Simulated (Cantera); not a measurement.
Source: NASA polynomial tables (part measured, part estimated), evaluated in Cantera. Values are per mole of reaction as written; species without (g) are pure solids or liquids, kept so even where they would boil at 1 bar.

Between 300 and 1850 K, where is each reaction favourable under standard conditions?
- Cr + CrN = Cr₂N
- N(g) + 2 Cr = Cr₂N


- Cr + CrN = Cr₂N: ΔG° is -9 kJ at 300 K and -18 kJ at 1850 K; it stays negative (K > 1). ΔH° is -2 kJ and ΔS° 9 J/K at 1850 K.
- N(g) + 2 Cr = Cr₂N: ΔG° is -558 kJ at 300 K and -353 kJ at 1850 K; it stays negative (K > 1). ΔH° is -594 kJ and ΔS° -131 J/K at 1850 K.
